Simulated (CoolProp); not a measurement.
The fluid at 298.15 K and 0.273 MPa is compressed adiabatically to 0.462 MPa with isentropic efficiency 0.7. The same conditions are run with several fluids, on thermodynamics alone (safety and materials aside).

Computed with CoolProp (reference Helmholtz-energy equation of state of each fluid (R124: de Vries 1995; nitrous oxide: Lemmon 2006; R1234yf: Lemmon 2022; R13: Platzer 1990; nitrogen: Span 2000)). The equations of Platzer and Polt are older, rougher fits.

Rank R124, nitrous oxide, R1234yf, R13, nitrogen by work (kJ/kg), highest first.

nitrogen (71.8), nitrous oxide (44.1), R13 (17.9), R1234yf (15.5), R124 (12.7)

```csv
fluid,final temperature (K),final density (kg/m³)
R124,318.3,26.5
nitrous oxide,347.8,7.14
R1234yf,317.6,21.8
R13,326.6,18.3
nitrogen,367.1,4.24
```
